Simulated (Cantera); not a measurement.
A Cantera script and its output.

```python
import numpy as np
import cantera as ct

gas = ct.Solution("gri30.yaml")
gas.TP = 300, 270000
flame = ct.CounterflowDiffusionFlame(gas, width=0.02)
flame.fuel_inlet.X, flame.fuel_inlet.T = {'C2H4': 1}, 373
flame.oxidizer_inlet.X, flame.oxidizer_inlet.T = {'O2': 0.2, 'N2': 0.8}, 423
flame.set_refine_criteria(ratio=3, slope=0.12, curve=0.24, prune=0.03)
show = ['OH', 'H', 'NO', 'CO', 'C2H2']

rows = []
print(f"{'mdot':>8s}{'a_max':>10s}{'a_mean':>10s}{'Tmax/K':>9s}" + "".join(f"{s:>11s}" for s in show) + "   (peak mole fractions)")
for i, mdot in enumerate([0.68, 0.99, 1.5, 2.1, 3.1, 4.6, 6.8, 10]):  # kg/m2/s on the oxidiser side
    flame.oxidizer_inlet.mdot, flame.fuel_inlet.mdot = mdot, 0.95 * mdot
    flame.solve(loglevel=0, auto=(i == 0))
    if flame.T.max() < max(373, 423) + 100:
        print(f"{mdot:8.3g}  no burning solution found from the previous one")
        break
    dT = np.abs(np.gradient(flame.T, flame.grid))
    rows.append([flame.strain_rate("max"), flame.strain_rate("mean"), flame.T.max(),
                 *(flame.X[gas.species_index(s)].max() for s in show), max(dT[0], dT[-1]) / dT.max()])
    print(f"{mdot:8.3g}{rows[-1][0]:10.1f}{rows[-1][1]:10.1f}{rows[-1][2]:9.1f}" + "".join(f"{x:11.3e}" for x in rows[-1][3:-1]))
```

It prints:

```
    mdot     a_max    a_mean   Tmax/K         OH          H         NO         CO       C2H2   (peak mole fractions)
    0.68     185.0      28.6   2249.7  6.346e-03  2.476e-03  4.261e-04  8.222e-02  7.872e-02
    0.99     262.6      41.6   2233.0  6.512e-03  2.688e-03  4.094e-04  8.038e-02  7.753e-02
     1.5     388.6      63.1   2215.3  6.680e-03  2.951e-03  3.916e-04  7.890e-02  7.629e-02
     2.1     534.2      88.3   2202.0  6.817e-03  3.192e-03  3.771e-04  7.815e-02  7.540e-02
     3.1     770.8     130.4   2183.1  6.902e-03  3.469e-03  3.548e-04  7.736e-02  7.413e-02
     4.6    1116.8     193.4   2162.2  6.931e-03  3.761e-03  3.283e-04  7.691e-02  7.288e-02
     6.8    1608.6     286.0   2137.8  6.878e-03  4.046e-03  2.956e-04  7.668e-02  7.130e-02
      10    2301.2     420.5   2110.7  6.742e-03  4.316e-03  2.580e-04  7.683e-02  6.928e-02
```

Cantera simulation using GRI-Mech 3.0 (53 species, 325 reactions); the numbers are that mechanism's predictions, not measurements. GRI-Mech 3.0 was tuned for natural gas; its chemistry of ethylene as a main component is partial and can be far from experiment. GRI-Mech 3.0 has no aromatics or soot, which form on the fuel side of real flames. The maximum strain rate includes the flame's own expansion and is several times the mean.
